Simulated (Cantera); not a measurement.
Feed: 1 mol C₂H₆, 0.023 mol O₂, 1.5 mol N₂, held at 2523.15 K and 23000 Pa.

Cantera equilibrium calculation (NASA polynomials, part measured and part estimated; ideal gas, pure solids and liquids). Candidate condensed phases: C, C₆H₆, C₇H₈, C₈H₁₈, H₂O; 136 gas species. Kinetics and transport are ignored.

Base state: H₂ 0.598, N₂ 0.305, H 0.0448, HCN 0.0320, CO 0.00989, C₂H₂ (acetylene) 0.00712, HNC 0.00385, CN 0.000143 (mole fractions); condensed: C(graphite).

Question: What changes in the equilibrium state with this change: C₂H₆ replaced by acetone?

Answer: 
```csv
species,before,after
H₂,0.598,0.489
N₂,0.305,0.250
CO,0.00989,0.185
HCN,0.0320,0.0262
H,0.0448,0.0406
CH₄,1.19e-5,7.95e-6
CH₃,1.59e-5,1.18e-5
C₄H₂,3.51e-5,2.87e-5
C₂H₂ (acetylene),0.00712,0.00583
"C(graphite), mol",1.72,1.72
```
The feed counts by its element totals alone.

Question: What changes in the equilibrium state with this change: temperature from 2523.15 K to 1800 K?

Answer: 
```tsv
species	before	after
H₂	0.598	0.658
N₂	0.305	0.328
CO	0.00989	0.0101
H	0.0448	0.000605
HCN	0.0320	0.00285
C₂H	4.03e-5	<1e-9
C₄H₂	3.51e-5	7.99e-9
C(graphite), mol	1.72	1.94
```

Question: What changes in the equilibrium state with this change: temperature from 2523.15 K to 1500 K?

Answer: 
```json
[
 {"species": "H₂", "before": "0.598", "after": "0.659"},
 {"species": "N₂", "before": "0.305", "after": "0.330"},
 {"species": "CO", "before": "0.00989", "after": "0.0101"},
 {"species": "H", "before": "0.0448", "after": "2.98e-5"},
 {"species": "HCN", "before": "0.0320", "after": "0.000493"},
 {"species": "CN", "before": "0.000143", "after": "<1e-9"},
 {"species": "C₂H", "before": "4.03e-5", "after": "<1e-9"},
 {"species": "C(graphite), mol", "before": "1.72", "after": "1.95"}
]
```
